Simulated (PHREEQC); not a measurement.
Part of a PHREEQC output (ion-association model, phreeqc.dat) (species under 1e-09 mol/kgw left out):

```
Initial solution 1.

-----------------------------Solution composition------------------------------

	Elements           Molality       Moles

	F                 9.900e-01   9.900e-01
	P                 6.400e-02   6.400e-02
	Si                1.400e-01   1.400e-01

----------------------------Description of solution----------------------------

                                       pH  =   0.660      Charge balance
                                       pe  =   4.000
    Specific Conductance (µS/cm,  25°C)  = 72290
                        Density (g/cm³)  =   1.01512
                               Volume (L)  =   1.01411
                        Activity of water  =   0.989
                 Ionic strength (mol/kgw)  =   4.242e-01
                       Mass of water (kg)  =   1.000e+00
                 Total alkalinity (eq/kg)  =  -1.054e+00
                       Temperature (°C)  =  25.00
                  Electrical balance (eq)  =  -7.772e-16
 Percent error, 100*(Cat-|An|)/(Cat+|An|)  =  -0.00
                               Iterations  =  17
                                  Total H  = 1.116344e+02
                                  Total O  = 5.576222e+01

----------------------------Distribution of species----------------------------

                                               Log       Log       Log    mole V
   Species          Molality    Activity  Molality  Activity     Gamma  cm³/mol

   H+              2.842e-01   2.188e-01    -0.546    -0.660    -0.114      0.00
   H2O             5.551e+01   9.892e-01     1.744    -0.005     0.000     18.07
F             9.900e-01
   HF              1.484e-01   1.636e-01    -0.829    -0.786     0.042     12.50
   SiF6-2          1.400e-01   3.193e-02    -0.854    -1.496    -0.642     44.91
   F-              7.721e-04   4.985e-04    -3.112    -3.302    -0.190     -0.73
   HF2-            4.283e-04   3.129e-04    -3.368    -3.505    -0.136     22.65
P             6.400e-02
   H3PO4           6.102e-02   6.728e-02    -1.215    -1.172     0.042     47.41
   H2PO4-          2.978e-03   2.089e-03    -2.526    -2.680    -0.154     34.27
   HPO4-2          2.599e-09   5.927e-10    -8.585    -9.227    -0.642      9.05
Si            1.400e-01
   SiF6-2          1.400e-01   3.193e-02    -0.854    -1.496    -0.642     44.91

------------------------------Saturation indices-------------------------------

  Phase               SI** log IAP   log K(298 K,   1 atm)

  Chalcedony       -5.68     -9.23   -3.55  SiO2
  H2(g)            -9.37    -12.47   -3.10  H2
  H2O(g)           -1.51     -0.00    1.50  H2O
  O2(g)           -64.56    -67.45   -2.89  O2
  Quartz           -5.25     -9.23   -3.98  SiO2
  SiO2(a)          -6.52     -9.23   -2.71  SiO2

**For a gas, SI = log10(fugacity). Fugacity = pressure * phi / 1 atm.
  For ideal gases, phi = 1.
```

Task: What share of the P does its main species hold, and what mean charge does dissolved P carry?

Result: H3PO4 holds 95 % of the P; over all its species the charge per P is -0.05.

Precipitation was switched off in this run. Complexes and solids missing from the database can't appear. SiF6-2 is the database's only silicon fluoride. Rows of some solids may be left out of the saturation table. The pe isn't typed and stays at its default of 4, so the indices of metals, sulfur and redox gases mean little. The printed conductance leaves out ions that have no diffusion coefficient in the database.
